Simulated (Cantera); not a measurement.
A perfectly stirred reactor is fed with C2H6 : O2 : N2 = 1 : 7.95 : 29.9 (molar parts), at 760 Torr; it is adiabatic with a 450 K inlet, and is followed from long to short residence time, starting on the burning branch (τ in s: 0.2, 0.072, 0.026, 0.0095, 0.0034, 0.0012, 0.00045, 0.00016, 5.9e-05, 2.1e-05, 7.7e-06).

Computed with Cantera and GRI-Mech 3.0 (53 species, 325 reactions).

x: mole fraction; the columns are a selection and need not sum to one.

```csv
τ (s),T (K),x C2H6,x O2,x H,x HCN,x CH3,x HO2,x H2O2
0.20,1502,2.26e-6,0.113,4.28e-6,7.30e-10,[?],2.59e-6,1.15e-7
0.072,1499,4.37e-6,0.113,1.12e-5,8.97e-10,[?],4.80e-6,1.81e-7
0.026,1492,8.49e-6,0.113,2.83e-5,1.01e-9,[?],8.63e-6,2.77e-7
0.0095,1480,1.68e-5,0.114,6.66e-5,1.27e-9,[?],1.50e-5,4.19e-7
0.0034,1457,3.62e-5,0.115,0.000145,2.22e-9,[?],2.60e-5,6.49e-7
0.0012,1398,0.000109,0.118,0.000245,5.12e-9,[?],5.26e-5,1.21e-6
0.00045,450,0.0257,0.205,<1e-12,<1e-12,<1e-12,<1e-12,<1e-12
0.00016,450,0.0257,0.205,<1e-12,<1e-12,<1e-12,<1e-12,<1e-12
5.9e-5,450,0.0257,0.205,<1e-12,<1e-12,<1e-12,<1e-12,<1e-12
2.1e-5,450,0.0257,0.205,<1e-12,<1e-12,<1e-12,<1e-12,<1e-12
7.7e-6,450,0.0257,0.205,<1e-12,<1e-12,<1e-12,<1e-12,<1e-12
```

Complete the blanks.


- 0.20, x CH3: 3.35e-7
- 0.072, x CH3: 7.75e-7
- 0.026, x CH3: 1.79e-6
- 0.0095, x CH3: 4.11e-6
- 0.0034, x CH3: 9.83e-6
- 0.0012, x CH3: 2.99e-5
